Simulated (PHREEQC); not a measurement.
PHREEQC input (Pitzer model, pitzer.dat):

```
SOLUTION 1
  temp 25
  units mol/kgw
  pH 7 charge
  S(6) 0.44
  Na 0.32
END
```

Output (species under 1e-10 mol/kgw left out):

```
Initial solution 1.

-----------------------------Solution composition------------------------------

	Elements           Molality       Moles

	Na                3.200e-01   3.200e-01
	S(6)              4.400e-01   4.400e-01

----------------------------Description of solution----------------------------

                                       pH  =   0.731      Charge balance
                                       pe  =   4.000
    Specific Conductance (µS/cm,  25°C)  = 91899
                        Density (g/cm³)  =   1.03191
                               Volume (L)  =   1.01771
                        Activity of water  =   0.984
                 Ionic strength (mol/kgw)  =   7.189e-01
                       Mass of water (kg)  =   1.000e+00
                 Total alkalinity (eq/kg)  =  -5.600e-01
                       Temperature (°C)  =  25.00
                  Electrical balance (eq)  =  -1.490e-11
 Percent error, 100*(Cat-|An|)/(Cat+|An|)  =  -0.00
                               Iterations  =  20
                         Gamma iterations  =   5
                      Osmotic coefficient  =   0.85647
                         Density of water  =   0.99704
                                  Total H  = 1.115724e+02
                                  Total O  = 5.726622e+01

----------------------------Distribution of species----------------------------

                                                    MacInnes  MacInnes
                                MacInnes       Log       Log       Log    mole V
   Species          Molality    Activity  Molality  Activity     Gamma  cm³/mol

   H+              2.594e-01   1.859e-01    -0.586    -0.731    -0.145      0.00
   H2O             5.551e+01   9.844e-01     1.744    -0.007     0.000     18.07
Na            3.200e-01
   Na+             3.200e-01   2.195e-01    -0.495    -0.659    -0.164     -0.47
S(6)          4.400e-01
   HSO4-           3.006e-01   2.002e-01    -0.522    -0.699    -0.177     40.99
   SO4-2           1.394e-01   1.130e-02    -0.856    -1.947    -1.091     18.50

------------------------------Saturation indices-------------------------------

  Phase               SI** log IAP   log K(298 K,   1 atm)

  H2O(g)           -1.51     -0.01    1.50  H2O
  Mirabilite       -2.09     -3.33   -1.24  Na2SO4:10H2O
  Thenardite       -2.96     -3.26   -0.30  Na2SO4

**For a gas, SI = log10(fugacity). Fugacity = pressure * phi / 1 atm.
  For ideal gases, phi = 1.
```

Precipitation was switched off in this run. Species that the database lacks are ignored. Rows of some solids may be left out of the saturation table. The pe isn't typed and stays at its default of 4, so the indices of metals, sulfur and redox gases mean little.
